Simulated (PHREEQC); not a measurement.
Solution (25 °C): 0.69 mol HF, 0.0013 mol NH4F and 0.015 mol H3PO4 per kg of water. It is in equilibrium with CO2 at log p = -3.5 (atm). Otherwise closed; pH follows from the charge balance.

The numbers come from PHREEQC with the ion-association model, phreeqc.dat.

This is a speciation only: nothing precipitates in the calculation.

**Question.** Estimate the pH, ionic strength.

**Answer.** pH 1.41; ionic strength 0.0467 mol/kgw.

**Question.** In which forms is F present?

**Answer.** HF 89 %, HF2- 9.0 %, F- 1.9 % of the F.
